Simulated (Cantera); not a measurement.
Standard-state values (1 bar) from the NASA 1993 polynomials, evaluated with Cantera. Values are per mole of reaction as written; species without (g) are pure solids or liquids, kept so even where they would boil at 1 bar.

NH₃(g) + 4 HgO = NO(g) + 3 OH(g) + 4 Hg

```tsv
T (K)	ΔH° (kJ)	ΔS° (J/K)	ΔG° (kJ)	log10 K
375	?	?	?	?
400	619.2	594.6	381.3	-49.80
425	?	?	?	?
450	618.8	593.6	351.6	-40.81
475	?	?	?	?
500	617.9	591.9	322.0	-33.64
```

**Question.** Fill in the missing entries.

**Answer.** 
- 375, ΔH° (kJ): 619.2
- 375, ΔS° (J/K): 594.6
- 375, ΔG° (kJ): 396.2
- 375, log10 K: -55.19
- 425, ΔH° (kJ): 619.0
- 425, ΔS° (J/K): 594.2
- 425, ΔG° (kJ): 366.5
- 425, log10 K: -45.04
- 475, ΔH° (kJ): 618.4
- 475, ΔS° (J/K): 592.9
- 475, ΔG° (kJ): 336.8
- 475, log10 K: -37.04
